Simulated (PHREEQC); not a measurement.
Predominance of Pb at 25 °C: total Pb 6e-06 mol/kgw, in an inert sodium salt; pH is set by adding NaOH or an inert acid, and the ionic strength runs from 0.010 to 0.54 mol/kgw over the map. No CO2 enters from the air. The second axis is log10 of total S(6) in mol/kgw; Pb is present as Pb, under 0.21 atm of O2. Solids allowed: Litharge, Anglesite, Larnakite. Others were left out.  Each point names the form that holds most of the Pb.

All values are PHREEQC results (ion-association model, wateq4f.dat), not measurements.

```
log total S(6) | pH from 1 to 9 in steps of 0.67
  -0.9 | a b b b b b b b b b c c c
  -1.4 | a b b b b b b b b b c c c
  -1.9 | a a a b b b b b b b c c c
  -2.4 | a a a a a a a a a a c c c
  -2.9 | a a a a a a a a a a c c c
  -3.4 | a a a a a a a a a a c c c
  -3.9 | a a a a a a a a a a a c c
  -4.4 | a a a a a a a a a a a d d
  -4.9 | a a a a a a a a a a a d d
  -5.4 | a a a a a a a a a a a d d
  -5.9 | a a a a a a a a a a a d d
  -6.4 | a a a a a a a a a a a d d
  -6.9 | a a a a a a a a a a a d d
```

Key: a = Pb+2, b = PbSO4 (aq), c = Larnakite (solid), d = PbOH+.

Phases and species missing from the database can't appear, and slow reactions may keep a real system off this map.
